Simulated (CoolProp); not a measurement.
A single-stage vapour-compression cycle with the fluid: evaporating at 290.15 K (dew point), condensing at 349.15 K (bubble point), superheat 0 K, subcooling 8 K, compressor efficiency 0.65, no pressure losses. The same conditions are run with several fluids, on thermodynamics alone (safety and materials aside).

The numbers come from the reference Helmholtz-energy equation of state of each fluid (isopentane: Lemmon 2006; fluoroethane (R161): Wu 2012; acetone: Lemmon 2006; dimethyl ether: Wu 2011; cis-2-butene: Lemmon 2005; R134a: Tillner-Roth 1994) in CoolProp.

Rank isopentane, fluoroethane (R161), acetone, dimethyl ether, cis-2-butene, R134a by cooling COP, highest first.

acetone (2.82), cis-2-butene (2.62), isopentane (2.54), dimethyl ether (2.51), fluoroethane (R161) (2.35), R134a (2.24)

```csv
fluid,pressure ratio,discharge temperature (K),refrigerating effect (kJ/kg),volumetric capacity (kJ/m³)
isopentane,6.05,349.2,230,489
fluoroethane (R161),4.10,384.0,229,3930
acetone,8.90,400.6,430,228
dimethyl ether,4.41,378.7,282,2780
cis-2-butene,5.19,369.3,281,1140
R134a,4.64,367.2,108,2730
```

The compression ends wet for: isopentane.
